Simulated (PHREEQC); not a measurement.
Part of a PHREEQC output (ion-association model, phreeqc.dat) (species under 1e-09 mol/kgw left out):

```
Initial solution 1.

-----------------------------Solution composition------------------------------

	Elements           Molality       Moles

	F                 5.300e-02   5.300e-02
	Na                1.500e-02   1.500e-02

----------------------------Description of solution----------------------------

                                       pH  =   2.872      Charge balance
                                       pe  =   4.000
    Specific Conductance (µS/cm,  42°C)  = 2656
                        Density (g/cm³)  =   0.99234
                               Volume (L)  =   1.00911
                        Activity of water  =   0.999
                 Ionic strength (mol/kgw)  =   1.641e-02
                       Mass of water (kg)  =   1.000e+00
                 Total alkalinity (eq/kg)  =  -3.800e-02
                       Temperature (°C)  =  42.00
                  Electrical balance (eq)  =   3.954e-16
 Percent error, 100*(Cat-|An|)/(Cat+|An|)  =   0.00
                               Iterations  =   8
                                  Total H  = 1.110504e+02
                                  Total O  = 5.550622e+01

----------------------------Distribution of species----------------------------

                                               Log       Log       Log    mole V
   Species          Molality    Activity  Molality  Activity     Gamma  cm³/mol

   H+              1.501e-03   1.342e-03    -2.824    -2.872    -0.049      0.00
   H2O             5.551e+01   9.989e-01     1.744    -0.000     0.000     18.17
F             5.300e-02
   HF              3.441e-02   3.454e-02    -1.463    -1.462     0.002     13.12
   F-              1.432e-02   1.251e-02    -1.844    -1.903    -0.059     -1.26
   HF2-            2.086e-03   1.829e-03    -2.681    -2.738    -0.057     22.65
   NaF             9.395e-05   9.431e-05    -4.027    -4.025     0.002      7.78
Na            1.500e-02
   Na+             1.491e-02   1.310e-02    -1.827    -1.883    -0.056     -0.63
   NaF             9.395e-05   9.431e-05    -4.027    -4.025     0.002      7.78

------------------------------Saturation indices-------------------------------

  Phase               SI** log IAP   log K(315 K,   1 atm)

  H2(g)           -13.83    -16.96   -3.13  H2
  H2O(g)           -1.09     -0.00    1.09  H2O
  O2(g)           -50.27    -53.26   -2.99  O2

**For a gas, SI = log10(fugacity). Fugacity = pressure * phi / 1 atm.
  For ideal gases, phi = 1.
```

**Question.** What share of the F does its main species hold, and what mean charge does dissolved F carry?

**Answer.** HF holds 65 % of the F; over all its species the charge per F is -0.31.

No solid was allowed to form. Complexes and solids missing from the database can't appear. Away from 25 °C the constants follow the database's enthalpies or fits; those with neither stay at their 25 °C values. Rows of some solids may be left out of the saturation table. The pe isn't typed and stays at its default of 4, so the indices of metals, sulfur and redox gases mean little. The printed conductance leaves out ions that have no diffusion coefficient in the database. Solids whose constants lack an enthalpy keep their 25 °C log K in the table.
